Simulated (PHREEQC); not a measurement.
Part of a PHREEQC output (ion-association model, wateq4f.dat) (species under 1e-09 mol/kgw left out):

```
Initial solution 1.

-----------------------------Solution composition------------------------------

	Elements           Molality       Moles

	Cl                6.500e-03   6.500e-03
	Fe(3)             4.000e-03   4.000e-03
	Mn(2)             1.300e-03   1.300e-03
	S(6)              7.300e-03   7.300e-03

----------------------------Description of solution----------------------------

                                       pH  =   2.285      Charge balance
                                       pe  =   4.000
                        Activity of water  =   1.000
                 Ionic strength (mol/kgw)  =   1.875e-02
                       Mass of water (kg)  =   1.000e+00
                 Total alkalinity (eq/kg)  =  -1.450e-02
                       Temperature (°C)  =  25.00
                  Electrical balance (eq)  =  -3.744e-14
 Percent error, 100*(Cat-|An|)/(Cat+|An|)  =  -0.00
                               Iterations  =  15
                                  Total H  = 1.110196e+02
                                  Total O  = 5.553577e+01

----------------------------Distribution of species----------------------------

                                               Log       Log       Log    mole V
   Species          Molality    Activity  Molality  Activity     Gamma  cm³/mol

   H+              5.824e-03   5.194e-03    -2.235    -2.285    -0.050      0.00
   H2O             5.551e+01   9.996e-01     1.744    -0.000     0.000     18.07
Cl            6.500e-03
   Cl-             6.440e-03   5.608e-03    -2.191    -2.251    -0.060     (0)
   FeCl+2          4.178e-05   2.471e-05    -4.379    -4.607    -0.228     (0)
   MnCl+           1.710e-05   1.500e-05    -4.767    -4.824    -0.057     (0)
   FeCl2+          7.085e-07   6.191e-07    -6.150    -6.208    -0.059     (0)
   MnCl2           3.655e-08   3.671e-08    -7.437    -7.435     0.002     (0)
Fe(3)         4.000e-03
   FeSO4+          3.039e-03   2.665e-03    -2.517    -2.574    -0.057     (0)
   Fe+3            4.088e-04   1.459e-04    -3.388    -3.836    -0.447     (0)
   FeOH+2          3.066e-04   1.813e-04    -3.513    -3.741    -0.228     (0)
   Fe(SO4)2-       1.111e-04   9.710e-05    -3.954    -4.013    -0.059     (0)
   FeHSO4+2        6.356e-05   3.706e-05    -4.197    -4.431    -0.234     (0)
   FeCl+2          4.178e-05   2.471e-05    -4.379    -4.607    -0.228     (0)
   Fe(OH)2+        1.315e-05   1.156e-05    -4.881    -4.937    -0.056     (0)
   Fe2(OH)2+4      7.654e-06   8.852e-07    -5.116    -6.053    -0.937     (0)
   FeCl2+          7.085e-07   6.191e-07    -6.150    -6.208    -0.059     (0)
   Fe3(OH)4+5      6.220e-08   2.137e-09    -7.206    -8.670    -1.464     (0)
Mn(2)         1.300e-03
   Mn+2            1.089e-03   6.564e-04    -2.963    -3.183    -0.220     (0)
   MnSO4           1.936e-04   1.944e-04    -3.713    -3.711     0.002     (0)
   MnCl+           1.710e-05   1.500e-05    -4.767    -4.824    -0.057     (0)
   MnCl2           3.655e-08   3.671e-08    -7.437    -7.435     0.002     (0)
S(6)          7.300e-03
   FeSO4+          3.039e-03   2.665e-03    -2.517    -2.574    -0.057     (0)
   SO4-2           2.821e-03   1.665e-03    -2.550    -2.778    -0.229     (0)
   HSO4-           9.613e-04   8.410e-04    -3.017    -3.075    -0.058     (0)
   MnSO4           1.936e-04   1.944e-04    -3.713    -3.711     0.002     (0)
   Fe(SO4)2-       1.111e-04   9.710e-05    -3.954    -4.013    -0.059     (0)
   FeHSO4+2        6.356e-05   3.706e-05    -4.197    -4.431    -0.234     (0)

------------------------------Saturation indices-------------------------------

  Phase               SI** log IAP   log K(298 K,   1 atm)

  Birnessite      -29.65     13.95   43.60  MnO2
  Fe(OH)2.7Cl.3     4.70      1.66   -3.04  Fe(OH)2.7Cl0.3
  Fe(OH)3(a)       -1.87      3.02    4.89  Fe(OH)3
  Goethite          4.02      3.02   -1.00  FeOOH
  H2(g)           -12.57    -15.72   -3.15  H2
  H2O(g)           -1.51     -0.00    1.51  H2O
  Hausmannite     -44.30     16.73   61.03  Mn3O4
  Hematite         10.04      6.03   -4.01  Fe2O3
  JarositeH        -0.25     -5.64   -5.39  (H3O)Fe3(SO4)2(OH)6
  Maghemite        -0.35      6.03    6.39  Fe2O3
  Manganite       -17.67      7.67   25.34  MnOOH
  MnCl2:4H2O      -10.40     -7.69    2.71  MnCl2:4H2O
  MnSO4            -8.63     -5.96    2.67  MnSO4
  Nsutite         -28.61     13.95   42.56  MnO2
  O2(g)           -58.05    -60.94   -2.89  O2
  Pyrochroite     -13.81      1.39   15.20  Mn(OH)2
  Pyrolusite      -27.43     13.95   41.38  MnO2

**For a gas, SI = log10(fugacity). Fugacity = pressure * phi / 1 atm.
  For ideal gases, phi = 1.
```

Problem. What share of the S does its main species hold, and what mean charge does dissolved S carry?

Solution. FeSO4+ holds 42 % of the S; over all its species the charge per S is -0.49.

No solid was allowed to form. Saturation is exceeded, for instance for Hematite (slow to form), Goethite (slow to form); the values hold only as long as no solid forms. Rows of some solids may be left out of the saturation table. The pe isn't typed and stays at its default of 4, so the indices of metals, sulfur and redox gases mean little.
